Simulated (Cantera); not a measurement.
Input (Python, Cantera) and output of one run.

```python
import numpy as np
import cantera as ct

gas_names = """
    F F2 H HF H2 H2F2 H3F3 H4F4 H5F5 H6F6 H7F7 N NF NF2 NF3 NH NH2 NH3 N2 N2H2 N2H4 Sr SrF SrF2
""".split()
cond_names = """
    Sr(a) Sr(b) Sr(L) SrF2(s) SrF2(L)
""".split()


# ... load() reads the species with a 1 bar reference pressure and builds the phases ...
atoms = {
    'SrF2': {'Sr': 1, 'F': 2},
    'HF': {'H': 1, 'F': 1},
    'N2': {'N': 2},
}
top_T = {}  # K; cautious upper limits of use, not melting points


# ... equilibrate(T, P, feed) seeds the gas with the atoms and calls Mixture.equilibrate('TP', solver="vcs", rtol=1e-11, max_steps=5000) ...
results = []
feed = {'SrF2': 1, 'HF': 0.02, 'N2': 10}  # mol
P = 1000  # Pa
for T in [1048, 1248, 1448, 1648, 1848, 2048, 2248]:
    mix = equilibrate(T, P, feed)
    results.append((T, P, feed, dict(zip(mix.species_names, mix.species_moles))))

top = {s: max(r[3][s] / sum(r[3][g] for g in gas_names) for r in results) for s in gas_names}
cols = sorted((s for s in top if top[s] > 1e-05), key=lambda s: -top[s])[:8]
seen = [c for c in cond_names if any(r[3].get(c, 0) > 1e-12 for r in results)]
print("log10 of partial pressures in bar; condensed amounts in mol")
print(f"{'T/K':>10s}" + "".join(f"{s[:9]:>10s}" for s in cols + seen))
for T, P, feed, n in results:
    ng = sum(n[g] for g in gas_names)
    print(f"{T:10.4g}" + "".join(f"{np.log10(max(n[s] / ng * P / 1e5, 1e-99)):10.3f}" for s in cols)
          + "".join(f"{n.get(c, 0):10.4g}" for c in seen))
```

It prints:

```
log10 of partial pressures in bar; condensed amounts in mol
       T/K        N2      SrF2        HF         F       SrF         H   SrF2(s)   SrF2(L)
      1048    -2.001   -12.128    -4.700   -12.830   -21.095   -14.680         1         0
      1248    -2.001    -8.681    -4.700   -10.913   -15.152   -11.958         1         0
      1448    -2.001    -6.246    -4.700    -9.485   -10.949   -10.015    0.9994         0
      1648    -2.002    -4.469    -4.701    -8.067    -8.169    -8.874    0.9658         0
      1848    -2.031    -3.173    -4.730    -6.519    -6.524    -8.439         0    0.2776
      2048    -2.042    -3.043    -4.742    -5.690    -5.696    -7.654         0         0
      2248    -2.043    -3.047    -4.744    -5.063    -5.070    -6.946         0         0
```

Method: chemical equilibrium by Gibbs-energy minimisation in Cantera with the NASA 1993 tables (ideal gas, pure condensed phases).
